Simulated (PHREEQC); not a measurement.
TMAH is added in steps, without added water, to 1 kg of water holding 0.0013 mol/kgw HF, 4.6e-05 mol/kgw NH4HF2 and 6.5e-05 mol/kgw (NH4)2SiF6, at 25 °C. Oxygen alone is held at its pressure in air (log pO2 = -0.68). No CO2 enters from the air. Solids allowed: SiO2(a). Others were left out.

Base run: PHREEQC, ion-association model, wateq4f.dat. Each further column changes one thing. The table gives pH.

```
TMAH added (mol)   base  diluted 5-fold with water  diluted 100-fold with water  temperature from 25 to 60 °C  no solid may form
----------------  -----  -------------------------  ---------------------------  ----------------------------  -----------------
0                  3.16                       3.64                         4.81                          3.28               3.16
0.0007969          3.55                      10.62                        10.88                          3.73               3.55
0.001434           4.30                      11.01                        11.13                          4.52               4.30
0.002231          10.58                      11.25                        11.32                          9.63              10.58
0.002869          10.99                      11.37                        11.43                         10.02              10.99
0.003666          11.23                      11.49                        11.53                         10.26              11.23
0.004303          11.36                      11.56                        11.60                         10.39              11.36
0.0051            11.48                      11.64                        11.67                         10.51              11.48
```

(CH3)4N+ isn't in the database: it is added as a free cation with an ion size of 4 Å. SiF6-2 is the database's only silicon fluoride. Constants without temperature data keep their 25 °C values here.
